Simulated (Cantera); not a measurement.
Cantera run:

```python
import numpy as np
import cantera as ct

gas_names = """
    CL CLO CL2 Mg MgCL MgCL2 MgO Mg2 O O2 O3
""".split()
cond_names = """
    Mg(cr) Mg(L) MgCL2(s) MgCL2(L) MgO(s) MgO(L)
""".split()


# ... load() reads the species with a 1 bar reference pressure and builds the phases ...
atoms = {
    'MgO': {'Mg': 1, 'O': 1},
    'Cl2': {'CL': 2},
}
top_T = {}  # K; cautious upper limits of use, not melting points


# ... equilibrate(T, P, feed) seeds the gas with the atoms and calls Mixture.equilibrate('TP', solver="vcs", rtol=1e-11, max_steps=5000) ...
results = []
feed = {'MgO': 1, 'Cl2': 8.4}  # mol
for P in [1, 3.6, 13, 46, 170, 600, 2200, 7700, 28000, 100000]:
    for T in [650, 800, 950, 1100, 1250, 1400, 1550, 1700, 1850]:
        mix = equilibrate(T, P, feed)
        results.append((T, P, feed, dict(zip(mix.species_names, mix.species_moles))))

for T, P, feed, n in results:
    print(f"{T:7g} {P:10.4g}  " + (" + ".join(c for c in cond_names if n.get(c, 0) > 1e-12) or "gas only"))
```

It prints:

```
    650          1  MgCL2(s) + MgO(s)
    800          1  MgO(s)
    950          1  MgO(s)
   1100          1  gas only
   1250          1  gas only
   1400          1  gas only
   1550          1  gas only
   1700          1  gas only
   1850          1  gas only
    650        3.6  MgCL2(s) + MgO(s)
    800        3.6  MgO(s)
    950        3.6  MgO(s)
   1100        3.6  gas only
   1250        3.6  gas only
   1400        3.6  gas only
   1550        3.6  gas only
   1700        3.6  gas only
   1850        3.6  gas only
    650         13  MgCL2(s) + MgO(s)
    800         13  MgO(s)
    950         13  MgO(s)
   1100         13  gas only
   1250         13  gas only
   1400         13  gas only
   1550         13  gas only
   1700         13  gas only
   1850         13  gas only
    650         46  MgCL2(s) + MgO(s)
    800         46  MgCL2(s) + MgO(s)
    950         46  MgO(s)
   1100         46  MgO(s)
   1250         46  gas only
   1400         46  gas only
   1550         46  gas only
   1700         46  gas only
   1850         46  gas only
    650        170  MgCL2(s) + MgO(s)
    800        170  MgCL2(s) + MgO(s)
    950        170  MgO(s)
   1100        170  MgO(s)
   1250        170  gas only
   1400        170  gas only
   1550        170  gas only
   1700        170  gas only
   1850        170  gas only
    650        600  MgCL2(s) + MgO(s)
    800        600  MgCL2(s) + MgO(s)
    950        600  MgO(s)
   1100        600  MgO(s)
   1250        600  gas only
   1400        600  gas only
   1550        600  gas only
   1700        600  gas only
   1850        600  gas only
    650       2200  MgCL2(s)
    800       2200  MgCL2(s) + MgO(s)
    950       2200  MgCL2(s) + MgO(s)
   1100       2200  MgO(s)
   1250       2200  gas only
   1400       2200  gas only
   1550       2200  gas only
   1700       2200  gas only
   1850       2200  gas only
    650       7700  MgCL2(s)
    800       7700  MgCL2(s) + MgO(s)
    950       7700  MgCL2(s) + MgO(s)
   1100       7700  MgO(s)
   1250       7700  MgO(s)
   1400       7700  gas only
   1550       7700  gas only
   1700       7700  gas only
   1850       7700  gas only
    650    2.8e+04  MgCL2(s)
    800    2.8e+04  MgCL2(s)
    950    2.8e+04  MgCL2(s) + MgO(s)
   1100    2.8e+04  MgCL2(L) + MgO(s)
   1250    2.8e+04  MgCL2(L) + MgO(s)
   1400    2.8e+04  gas only
   1550    2.8e+04  gas only
   1700    2.8e+04  gas only
   1850    2.8e+04  gas only
    650      1e+05  MgCL2(s)
    800      1e+05  MgCL2(s)
    950      1e+05  MgCL2(s)
   1100      1e+05  MgCL2(L)
   1250      1e+05  MgCL2(L)
   1400      1e+05  gas only
   1550      1e+05  gas only
   1700      1e+05  gas only
   1850      1e+05  gas only
```

Equilibrium computed with Cantera from the NASA thermochemical tables; the gas is ideal and each condensed phase is pure. Mutual solubility and eutectic melting of coexisting phases are not modelled.
